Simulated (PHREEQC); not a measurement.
PHREEQC input (ion-association model, phreeqc.dat):

```
SOLUTION 1
  temp 60
  units mmol/kgw
  pH 7 charge
  N(-3) 40
  S(6) 5
  K 10
  B 4
END
```

Output (species under 1e-10 mol/kgw left out):

```
Initial solution 1.

-----------------------------Solution composition------------------------------

	Elements           Molality       Moles

	B                 4.000e-03   4.000e-03
	K                 1.000e-02   1.000e-02
	N(-3)             4.000e-02   4.000e-02
	S(6)              5.000e-03   5.000e-03

----------------------------Description of solution----------------------------

                                       pH  =   9.415      Charge balance
                                       pe  =   4.000
    Specific Conductance (µS/cm,  60°C)  = 2924
                        Density (g/cm³)  =   0.98381
                               Volume (L)  =   1.01829
                        Activity of water  =   0.999
                 Ionic strength (mol/kgw)  =   1.747e-02
                       Mass of water (kg)  =   1.000e+00
                 Total alkalinity (eq/kg)  =   4.000e-02
                       Temperature (°C)  =  60.00
                  Electrical balance (eq)  =   7.081e-15
 Percent error, 100*(Cat-|An|)/(Cat+|An|)  =   0.00
                               Iterations  =   8
                                  Total H  = 1.111450e+02
                                  Total O  = 5.553851e+01

----------------------------Distribution of species----------------------------

                                               Log       Log       Log    mole V
   Species          Molality    Activity  Molality  Activity     Gamma  cm³/mol

   OH-             2.894e-04   2.506e-04    -3.539    -3.601    -0.062     -3.80
   H+              4.335e-10   3.849e-10    -9.363    -9.415    -0.052      0.00
   H2O             5.551e+01   9.990e-01     1.744    -0.000     0.000     18.32
B             4.000e-03
   H2BO3-          3.014e-03   2.620e-03    -2.521    -2.582    -0.061     (0)
   H3BO3           9.855e-04   9.895e-04    -3.006    -3.005     0.002     41.07
K             1.000e-02
   K+              9.691e-03   8.397e-03    -2.014    -2.076    -0.062      9.84
   KSO4-           3.094e-04   2.705e-04    -3.510    -3.568    -0.058     34.39
N(-3)         4.000e-02
   NH3             3.670e-02   3.684e-02    -1.435    -1.434     0.002     24.80
   NH4+            3.196e-03   2.752e-03    -2.495    -2.560    -0.065     18.35
   NH4SO4-         1.083e-04   9.410e-05    -3.966    -4.026    -0.061     44.70
S(6)          5.000e-03
   SO4-2           4.582e-03   2.655e-03    -2.339    -2.576    -0.237     16.52
   KSO4-           3.094e-04   2.705e-04    -3.510    -3.568    -0.058     34.39
   NH4SO4-         1.083e-04   9.410e-05    -3.966    -4.026    -0.061     44.70
   HSO4-           2.691e-10   2.339e-10    -9.570    -9.631    -0.061     41.51

------------------------------Saturation indices-------------------------------

  Phase               SI** log IAP   log K(333 K,   1 atm)

  H2(g)           -26.98    -30.11   -3.14  H2
  H2O(g)           -0.71     -0.00    0.71  H2O
  NH3(g)           -2.59     -1.43    1.16  NH3
  O2(g)           -18.98    -22.04   -3.06  O2

**For a gas, SI = log10(fugacity). Fugacity = pressure * phi / 1 atm.
  For ideal gases, phi = 1.
```

No solid was allowed to form. At this temperature some constants are extrapolated from 25 °C, and those without enthalpy data are left unchanged. Rows of some solids may be left out of the saturation table. The pe isn't typed and stays at its default of 4, so the indices of metals, sulfur and redox gases mean little. The printed conductance leaves out ions that have no diffusion coefficient in the database. Solids whose constants lack an enthalpy keep their 25 °C log K in the table.
